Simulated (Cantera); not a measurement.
What does this Cantera script print?

```python
import numpy as np
import cantera as ct

gas_names = """
    F FO FO2 F2 F2O FS2F,fluorodisu H HF HOF HO2 HSO3F H2 H2F2 H2O H2O2 H2S H2SO4 H3F3 H4F4 H5F5 H6F6
    H7F7 O OH O2 O3 S SF SF2 SF3 SF4 SF5 SF6 SH SO SOF2 SO2 SO2F2 SO3 S2 S2F2,thiothiony S2O S8
""".split()
cond_names = """
    H2O(s) H2O(L) H2SO4(L) S(cr1) S(cr2) S(L)
""".split()


# ... load() reads the species with a 1 bar reference pressure and builds the phases ...
atoms = {
    'SF6': {'S': 1, 'F': 6},
    'H2O': {'H': 2, 'O': 1},
    'O2': {'O': 2},
}
top_T = {}  # K; cautious upper limits of use, not melting points


# ... equilibrate(T, P, feed) seeds the gas with the atoms and calls Mixture.equilibrate('TP', solver="vcs", rtol=1e-11, max_steps=5000) ...
results = []
feed = {'SF6': 1, 'H2O': 2.6, 'O2': 6.5}  # mol
P = 1000  # Pa
for T in [2573, 2623, 2673, 2723, 2773, 2823, 2873, 2923, 2973, 3023, 3073, 3123, 3173]:
    mix = equilibrate(T, P, feed)
    results.append((T, P, feed, dict(zip(mix.species_names, mix.species_moles))))

top = {s: max(r[3][s] / sum(r[3][g] for g in gas_names) for r in results) for s in gas_names}
cols = sorted((s for s in top if top[s] > 0.0001), key=lambda s: -top[s])[:6]
seen = [c for c in cond_names if any(r[3].get(c, 0) > 1e-12 for r in results)]
print("log10 of partial pressures in bar; condensed amounts in mol")
print(f"{'T/K':>10s}" + "".join(f"{s[:9]:>10s}" for s in cols + seen))
for T, P, feed, n in results:
    ng = sum(n[g] for g in gas_names)
    print(f"{T:10.4g}" + "".join(f"{np.log10(max(n[s] / ng * P / 1e5, 1e-99)):10.3f}" for s in cols)
          + "".join(f"{n.get(c, 0):10.4g}" for c in seen))
```

Output:

```
log10 of partial pressures in bar; condensed amounts in mol
       T/K         O        O2        HF         F         H       SO2
      2573    -2.889    -2.403    -2.463    -3.230    -4.761    -3.229
      2623    -2.802    -2.428    -2.474    -3.221    -4.551    -3.255
      2673    -2.721    -2.458    -2.487    -3.209    -4.356    -3.289
      2723    -2.647    -2.494    -2.504    -3.192    -4.176    -3.330
      2773    -2.580    -2.536    -2.523    -3.172    -4.011    -3.382
      2823    -2.519    -2.585    -2.547    -3.148    -3.860    -3.445
      2873    -2.465    -2.643    -2.573    -3.120    -3.723    -3.521
      2923    -2.418    -2.708    -2.604    -3.090    -3.598    -3.612
      2973    -2.377    -2.781    -2.638    -3.058    -3.486    -3.720
      3023    -2.343    -2.863    -2.676    -3.024    -3.385    -3.845
      3073    -2.316    -2.952    -2.718    -2.989    -3.295    -3.988
      3123    -2.294    -3.048    -2.765    -2.955    -3.213    -4.149
      3173    -2.277    -3.150    -2.815    -2.920    -3.141    -4.327
```

Equilibrium computed with Cantera from the NASA thermochemical tables; the gas is ideal and each condensed phase is pure.
